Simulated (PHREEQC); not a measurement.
PHREEQC input (ion-association model, phreeqc.dat):

```
SOLUTION 1
  temp 25
  units mol/kgw
  pH 7 charge
  N(-3) 0.0058
  Si 0.00015
  C(4) 0.0075
  K 0.015
END
```

Output:

```
Initial solution 1.

-----------------------------Solution composition------------------------------

	Elements           Molality       Moles

	C(4)              7.500e-03   7.500e-03
	K                 1.500e-02   1.500e-02
	N(-3)             5.800e-03   5.800e-03
	Si                1.500e-04   1.500e-04

----------------------------Description of solution----------------------------

                                       pH  =  10.944      Charge balance
                                       pe  =   4.000
    Specific Conductance (µS/cm,  25°C)  = 1997
                        Density (g/cm³)  =   0.99794
                               Volume (L)  =   1.00324
                        Activity of water  =   0.999
                 Ionic strength (mol/kgw)  =   2.159e-02
                       Mass of water (kg)  =   1.000e+00
                 Total alkalinity (eq/kg)  =   2.080e-02
                       Total CO2 (mol/kg)  =   7.500e-03
                       Temperature (°C)  =  25.00
                  Electrical balance (eq)  =   2.168e-18
 Percent error, 100*(Cat-|An|)/(Cat+|An|)  =   0.00
                               Iterations  =   9
                                  Total H  = 1.110325e+02
                                  Total O  = 5.553035e+01

----------------------------Distribution of species----------------------------

                                               Log       Log       Log    mole V
   Species          Molality    Activity  Molality  Activity     Gamma  cm³/mol

   OH-             1.030e-03   8.890e-04    -2.987    -3.051    -0.064     -3.98
   H+              1.283e-11   1.138e-11   -10.892   -10.944    -0.052      0.00
   H2O             5.551e+01   9.995e-01     1.744    -0.000     0.000     18.07
C(4)          7.500e-03
   CO3-2           6.460e-03   3.736e-03    -2.190    -2.428    -0.238     -4.83
   HCO3-           1.040e-03   9.067e-04    -2.983    -3.043    -0.059     24.84
   CO2             2.309e-08   2.321e-08    -7.636    -7.634     0.002     34.43
   (CO2)2          9.838e-18   9.887e-18   -17.007   -17.005     0.002     68.87
H(0)          1.825e-33
   H2              9.123e-34   9.168e-34   -33.040   -33.038     0.002     28.61
K             1.500e-02
   K+              1.500e-02   1.295e-02    -1.824    -1.888    -0.064      9.11
N(-3)         5.800e-03
   NH3             5.667e-03   5.696e-03    -2.247    -2.244     0.002     24.42
   NH4+            1.327e-04   1.137e-04    -3.877    -3.944    -0.067     18.06
O(0)          9.860e-27
   O2              4.930e-27   4.955e-27   -26.307   -26.305     0.002     30.40
Si            1.500e-04
   H3SiO4-         1.395e-04   1.207e-04    -3.855    -3.918    -0.063     28.08
   H4SiO4          9.269e-06   9.315e-06    -5.033    -5.031     0.002     52.08
   H2SiO4-2        1.247e-06   7.215e-07    -5.904    -6.142    -0.238     (0)

------------------------------Saturation indices-------------------------------

  Phase               SI** log IAP   log K(298 K,   1 atm)

  Chalcedony       -1.48     -5.03   -3.55  SiO2
  CO2(g)           -6.17     -7.63   -1.47  CO2
  H2(g)           -29.94    -33.04   -3.10  H2
  H2O(g)           -1.50     -0.00    1.50  H2O
  NH3(g)           -4.04     -2.24    1.80  NH3
  O2(g)           -23.41    -26.30   -2.89  O2
  Quartz           -1.05     -5.03   -3.98  SiO2
  SiO2(a)          -2.32     -5.03   -2.71  SiO2

**For a gas, SI = log10(fugacity). Fugacity = pressure * phi / 1 atm.
  For ideal gases, phi = 1.
```

Precipitation was switched off in this run. Species that the database lacks are ignored. Rows of some solids may be left out of the saturation table. The pe isn't typed and stays at its default of 4, so the indices of metals, sulfur and redox gases mean little.
